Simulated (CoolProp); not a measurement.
The fluid at 440.29 K and 11 MPa flows at 0.092 m/s in a round tube of 1 mm bore and 1.5 µm roughness, fully developed (64/Re and Nu = 3.66 if laminar; Colebrook and Gnielinski if turbulent). The same conditions are run with several fluids, on thermodynamics alone (safety and materials aside).

Computed with CoolProp (reference Helmholtz-energy equation of state of each fluid (R11: Jacobsen 1992; n-dodecane: Lemmon 2004; benzene: Thol 2012; methanol: de Reuck 1993; n-pentane: Thol 2019)).

**Question.** Rank R11, n-dodecane, benzene, methanol, n-pentane by Reynolds number, highest first.

**Answer.** n-pentane (756), R11 (675), methanol (450), benzene (387), n-dodecane (180)

```csv
fluid,Darcy friction factor,pressure drop (Pa/m),heat-transfer coefficient (W/(m² K)),mass flow (kg/h)
R11,0.0948,456,210,0.296
n-dodecane,0.356,986,407,0.170
benzene,0.165,512,388,0.190
methanol,0.142,388,651,0.168
n-pentane,0.0847,175,308,0.127
```

Transport values come from each fluid's own correlations; those of R11, n-pentane are estimates that may be off by 10 % or more.
